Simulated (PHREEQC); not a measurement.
**Brine: speciation**

Consider water at 25 °C with 0.53 mol/kgw H2SO4 and 0.15 mol/kgw KCl. Closed to the air; pH follows from the charge balance.

The numbers come from PHREEQC with the Pitzer model, pitzer.dat.

Question: Give the saturation index SI = log(IAP/K) of Sylvite (KCl), Arcanite (K2SO4), before anything precipitates. Which could form?

Answer: Sylvite -2.94; Arcanite -2.40. All of them are undersaturated. (pH 0.25.)
